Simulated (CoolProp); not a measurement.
A single-stage vapour-compression cycle with the fluid: evaporating at 203.15 K (dew point), condensing at 261.15 K (bubble point), superheat 2 K, subcooling 2 K, compressor efficiency 0.6, no pressure losses. The same conditions are run with several fluids, on thermodynamics alone (safety and materials aside).

Model: reference Helmholtz-energy equation of state of each fluid (propylene: Lemmon 2013; ethylene: Smukala 2000; ethane: Bücker 2006; C2F6 (R116): Lemmon 2006; R13: Platzer 1990; R1234yf: Lemmon 2022), in CoolProp. The equations of Platzer and Polt are older, rougher fits.

Q: Rank propylene, ethylene, ethane, C2F6 (R116), R13, R1234yf by cooling COP, highest first.

A: propylene (1.69), R1234yf (1.65), ethane (1.53), R13 (1.49), ethylene (1.36), C2F6 (R116) (1.27)

```csv
fluid,pressure ratio,discharge temperature (K),refrigerating effect (kJ/kg),volumetric capacity (kJ/m³)
propylene,12.5,347.7,341,275
ethylene,5.97,351.2,266,2520
ethane,7.06,338.7,310,1460
C2F6 (R116),8.64,282.0,54.9,724
R13,7.99,317.4,88.9,1040
R1234yf,18.5,310.1,136,102
```
